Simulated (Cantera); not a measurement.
What does this Cantera script print?

```python
import numpy as np
import cantera as ct

gas = ct.Solution("gri30.yaml")
gas.TPX = 350, 1100000, {'C2H6': 1, 'O2': 3.18, 'N2': 23.5}
inlet = ct.Reservoir(gas, clone=True)
gas.equilibrate("HP")  # start burning
reactor = ct.IdealGasConstPressureReactor(gas, energy="on", clone=False)
exhaust = ct.Reservoir(gas, clone=True)
tau = [0.3, 0.089, 0.026, 0.0077, 0.0023, 0.00066, 0.00019, 5.7e-05, 1.7e-05][0]
for a, b in ((inlet, reactor), (reactor, exhaust)):
    ct.MassFlowController(a, b, mdot=lambda t: reactor.mass / tau)
net = ct.ReactorNet([reactor])
show = ['C2H6', 'O2', 'C2H2', 'CO', 'NO']

rows = []
print(f"{'tau/s':>10s}{'T/K':>9s}" + "".join(f"{s:>11s}" for s in show))
for tau in [0.3, 0.089, 0.026, 0.0077, 0.0023, 0.00066, 0.00019, 5.7e-05, 1.7e-05]:
    net.initial_time = 0.0
    net.advance(30 * tau)
    before = gas.X
    net.advance(40 * tau)
    drift = np.max(np.abs(gas.X - before) / (gas.X + 1e-9))
    rows.append([gas.T, *gas[show].X, drift])
    print(f"{tau:10.3e}{gas.T:9.1f}" + "".join(f"{x:11.3e}" for x in gas[show].X))
```

Output:

```
     tau/s      T/K       C2H6         O2       C2H2         CO         NO
 3.000e-01   1631.2  5.345e-06  3.924e-04  4.119e-04  1.250e-02  1.117e-06
 8.900e-02   1626.8  1.028e-05  6.546e-04  4.957e-04  1.288e-02  1.759e-06
 2.600e-02   1619.5  1.993e-05  1.146e-03  5.446e-04  1.355e-02  2.679e-06
 7.700e-03   1604.5  4.217e-05  2.219e-03  5.449e-04  1.501e-02  3.242e-06
 2.300e-03   1563.6  1.127e-04  5.193e-03  4.606e-04  1.897e-02  1.943e-06
 6.600e-04    350.0  3.613e-02  1.149e-01  2.696e-19  2.207e-17  2.027e-25
 1.900e-04    350.0  3.613e-02  1.149e-01  1.708e-21  1.398e-19  1.284e-27
 5.700e-05    350.0  3.613e-02  1.149e-01  1.079e-22  8.832e-21  8.112e-29
 1.700e-05    350.0  3.613e-02  1.149e-01  6.813e-24  5.579e-22  5.124e-30
```

Detailed kinetics in Cantera: GRI-Mech 3.0 (53 species, 325 reactions).
